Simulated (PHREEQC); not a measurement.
PHREEQC input (ion-association model, wateq4f.dat):

```
SOLUTION 1
  temp 20
  units mmol/kgw
  pH 7 charge
  F 38
  K 19
END
```

Output (species under 1e-12 mol/kgw left out):

```
Initial solution 1.

-----------------------------Solution composition------------------------------

	Elements           Molality       Moles

	F                 3.800e-02   3.800e-02
	K                 1.900e-02   1.900e-02

----------------------------Description of solution----------------------------

                                       pH  =   3.153      Charge balance
                                       pe  =   4.000
                        Activity of water  =   0.999
                 Ionic strength (mol/kgw)  =   1.979e-02
                       Mass of water (kg)  =   1.000e+00
                 Total alkalinity (eq/kg)  =  -1.900e-02
                       Temperature (°C)  =  20.00
                  Electrical balance (eq)  =  -4.045e-12
 Percent error, 100*(Cat-|An|)/(Cat+|An|)  =  -0.00
                               Iterations  =   7
                                  Total H  = 1.110314e+02
                                  Total O  = 5.550622e+01

----------------------------Distribution of species----------------------------

                                               Log       Log       Log    mole V
   Species          Molality    Activity  Molality  Activity     Gamma  cm³/mol

   H+              7.897e-04   7.033e-04    -3.103    -3.153    -0.050      0.00
   OH-             1.110e-11   9.644e-12   -10.954   -11.016    -0.061     (0)
   H2O             5.551e+01   9.990e-01     1.744    -0.000     0.000     18.05
F             3.800e-02
   F-              1.871e-02   1.625e-02    -1.728    -1.789    -0.061     (0)
   HF              1.561e-02   1.568e-02    -1.807    -1.805     0.002     (0)
   HF2-            1.079e-03   9.373e-04    -2.967    -3.028    -0.061     (0)
   H2F2            7.620e-04   7.655e-04    -3.118    -3.116     0.002     (0)
K             1.900e-02
   K+              1.900e-02   1.651e-02    -1.721    -1.782    -0.061     (0)

------------------------------Saturation indices-------------------------------

  Phase               SI** log IAP   log K(293 K,   1 atm)

  H2(g)           -14.31    -17.43   -3.13  H2
  H2O(g)           -1.64     -0.00    1.64  H2O
  O2(g)           -56.30    -59.15   -2.85  O2

**For a gas, SI = log10(fugacity). Fugacity = pressure * phi / 1 atm.
  For ideal gases, phi = 1.
```

This is a speciation only: nothing precipitates in the calculation. Rows of some solids may be left out of the saturation table. The pe isn't typed and stays at its default of 4, so the indices of metals, sulfur and redox gases mean little.
